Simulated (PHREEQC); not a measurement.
A solution holds 0.23 mol/kgw CuCl2, 1.9 mol/kgw HNO3 and 0.0039 mol/kgw FeCl3, at 25 °C. Closed to the air; pH follows from the charge balance.

Equilibrium calculation in PHREEQC: ion-association model, phreeqc.dat.

### Question
Give the saturation index SI = log(IAP/K) of Goethite (FeOOH), Hematite (Fe2O3), before anything precipitates. Which could form?

### Answer
Goethite -3.85; Hematite -5.66. All of them are undersaturated. (pH -0.14.)

Ionic strength above about 0.7 mol/kgw puts this run outside the model's range.
